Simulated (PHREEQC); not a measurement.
Silver or lead bath: an equilibrium model

Solution (25 °C): 0.0041 mol/kgw Pb(NO3)2, 0.00013 mol/kgw KNO3 and 0.18 mol/kgw Zn(NO3)2. Closed to the air; pH follows from the charge balance.

Model: ion-association model, phreeqc.dat, run in PHREEQC.

Give the saturation index SI = log(IAP/K) of Pb(OH)2 (Pb(OH)2), Zn(OH)2(e) (Zn(OH)2), before anything precipitates. Which could form?

Pb(OH)2 -1.17; Zn(OH)2(e) -2.67. All of them are undersaturated. (pH 5.13.)
